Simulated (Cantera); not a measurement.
## Stirred combustor or abatement burner

A perfectly stirred reactor is fed with 4.19 % C2H6, 13.3 % O2, 82.5 % N2, equivalence ratio 1.1, at 7500 Torr; it is adiabatic with a 500 K inlet, and is followed from long to short residence time, starting on the burning branch (τ in s: 0.063, 0.028, 0.013, 0.0057, 0.0026, 0.0012, 0.00052, 0.00023, 0.0001, 4.7e-05, 2.1e-05, 9.5e-06, 4.3e-06).

Computed with Cantera and GRI-Mech 3.0 (53 species, 325 reactions).

| τ (s) | T (K) | x C2H6 | x O2 | x CO2 | x C2H2 | x NO2 | x H2O | x NO |
|---|---|---|---|---|---|---|---|---|
| 0.063 | 1909 | 8.18e-7 | 0.000142 | 0.0626 | 4.31e-5 | 3.15e-9 | 0.114 | 5.96e-5 |
| 0.028 | 1907 | 1.50e-6 | 0.000231 | 0.0625 | 5.76e-5 | 5.55e-9 | 0.113 | 7.30e-5 |
| 0.013 | 1904 | 2.63e-6 | 0.000369 | 0.0623 | 7.26e-5 | 9.20e-9 | 0.113 | 8.63e-5 |
| 0.0057 | 1899 | 4.76e-6 | 0.000621 | 0.0619 | 9.14e-5 | 1.51e-8 | 0.113 | 1.00e-4 |
| 0.0026 | 1892 | 8.50e-6 | 0.00103 | 0.0613 | 0.000114 | 2.30e-8 | 0.113 | 0.000110 |
| 0.0012 | 1881 | 1.55e-5 | 0.00173 | 0.0603 | 0.000144 | 3.25e-8 | 0.112 | 0.000113 |
| 0.00052 | 1860 | 3.20e-5 | 0.00316 | 0.0582 | 0.000197 | 4.29e-8 | 0.111 | 0.000102 |
| 0.00023 | 1815 | 8.09e-5 | 0.00653 | 0.0534 | 0.000314 | 4.63e-8 | 0.110 | 6.00e-5 |
| 0.00010 | 500 | 0.0419 | 0.133 | <1e-12 | <1e-12 | <1e-12 | <1e-12 | <1e-12 |
| 4.7e-5 | 500 | 0.0419 | 0.133 | <1e-12 | <1e-12 | <1e-12 | <1e-12 | <1e-12 |
| 2.1e-5 | 500 | 0.0419 | 0.133 | <1e-12 | <1e-12 | <1e-12 | <1e-12 | <1e-12 |
| 9.5e-6 | 500 | 0.0419 | 0.133 | <1e-12 | <1e-12 | <1e-12 | <1e-12 | <1e-12 |
| 4.3e-6 | 500 | 0.0419 | 0.133 | <1e-12 | <1e-12 | <1e-12 | <1e-12 | <1e-12 |
x: mole fraction; the columns are a selection and need not sum to one.
